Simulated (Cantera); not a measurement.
A closed system holds: 1 mol SiH2Cl2, 0.019 mol C2H2, a varied amount of H2, held at 1.33 mbar.

Method: chemical equilibrium by Gibbs-energy minimisation in Cantera with the NASA 1993 tables (ideal gas, pure condensed phases). Candidate condensed phases: C, C6H6, C7H8, C8H18, Si, SiC; 109 gas species. Mutual solubility and eutectic melting of coexisting phases are not modelled. The tables' values for SiCl3 are old estimates. Kinetics and transport are ignored.

### Question
What condenses at these points (T in °C, n(H2) in mol): (1250, 110); (1175, 110); (1625, 670); (1025, 110); (1700, 36); (1700, 220)?

### Answer
```csv
T (°C),n(H2) in mol,condensed phases,Si condensed (%)
1250,110,Si + SiC,90.1
1175,110,Si + SiC,90.7
1625,670,gas only,0.0
1025,110,Si + SiC,91.8
1700,36,SiC,2.0
1700,220,gas only,0.0
```
